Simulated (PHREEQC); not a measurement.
**Metal-bearing waste water: an equilibrium model**

Consider water at 20 °C with 0.26 mol FeCl3, 0.0019 mol NiCl2 and 0.085 mol NaH2PO4 per kg of water. Closed to the air; pH follows from the charge balance.

Model: ion-association model, wateq4f.dat, run in PHREEQC.

Task: Give the saturation index SI = log(IAP/K) of Fe(OH)3(a) (Fe(OH)3), Strengite (FePO4:2H2O), Hematite (Fe2O3), Halite (NaCl), Goethite (FeOOH), before anything precipitates. Which could form?

Result: Fe(OH)3(a) -1.41; Strengite +3.70; Hematite +10.60; Halite -3.23; Goethite +4.30. Supersaturated: Strengite, Hematite, Goethite. (pH 2.08.)

Ionic strength above about 0.7 mol/kgw puts this run outside the model's range. H3PO4, which wateq4f.dat lacks, is added to it with the constant of phreeqc.dat. The database has no phosphate complexes of Ni.
